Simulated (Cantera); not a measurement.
Reactions in the system H-Li-O

Source: NASA polynomial tables (part measured, part estimated), evaluated in Cantera. Values are per mole of reaction as written; species without (g) are pure solids or liquids, kept so even where they would boil at 1 bar.

2 LiOH ⇌ H2O(g) + O(g) + 2 Li(g)

```tsv
T (K)	ΔH° (kJ)	ΔS° (J/K)	ΔG° (kJ)	log10 K	condensed phases
625	1288.0	525.4	959.6	-80.20	LiOH(s)
825	1235.2	454.3	860.4	-54.47	LiOH(l)
1025	1220.9	438.8	771.2	-39.30	LiOH(l)
1225	1207.1	426.5	684.7	-29.19	LiOH(l)
1425	1193.8	416.4	600.4	-22.01	LiOH(l)
```
